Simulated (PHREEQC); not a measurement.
PHREEQC input (ion-association model, wateq4f.dat):

```
SOLUTION 1
  temp 25
  units mol/kgw
  pH 7 charge
  Br 0.24
END
```

Output (species under 1e-12 mol/kgw left out):

```
Initial solution 1.

-----------------------------Solution composition------------------------------

	Elements           Molality       Moles

	Br                2.400e-01   2.400e-01

----------------------------Description of solution----------------------------

                                       pH  =   0.722      Charge balance
                                       pe  =   4.000
                        Activity of water  =   0.992
                 Ionic strength (mol/kgw)  =   2.400e-01
                       Mass of water (kg)  =   1.000e+00
                 Total alkalinity (eq/kg)  =  -2.400e-01
                       Temperature (°C)  =  25.00
                  Electrical balance (eq)  =   1.115e-14
 Percent error, 100*(Cat-|An|)/(Cat+|An|)  =   0.00
                               Iterations  =   8
                                  Total H  = 1.112524e+02
                                  Total O  = 5.550622e+01

----------------------------Distribution of species----------------------------

                                               Log       Log       Log    mole V
   Species          Molality    Activity  Molality  Activity     Gamma  cm³/mol

   H+              2.400e-01   1.897e-01    -0.620    -0.722    -0.102      0.00
   H2O             5.551e+01   9.918e-01     1.744    -0.004     0.000     18.07
Br            2.400e-01
   Br-             2.400e-01   1.775e-01    -0.620    -0.751    -0.131     (0)

------------------------------Saturation indices-------------------------------

  Phase               SI** log IAP   log K(298 K,   1 atm)

  H2(g)            -9.44    -12.59   -3.15  H2
  H2O(g)           -1.51     -0.00    1.51  H2O
  O2(g)           -64.31    -67.20   -2.89  O2

**For a gas, SI = log10(fugacity). Fugacity = pressure * phi / 1 atm.
  For ideal gases, phi = 1.
```

Precipitation was switched off in this run. Rows of some solids may be left out of the saturation table. The pe isn't typed and stays at its default of 4, so the indices of metals, sulfur and redox gases mean little.
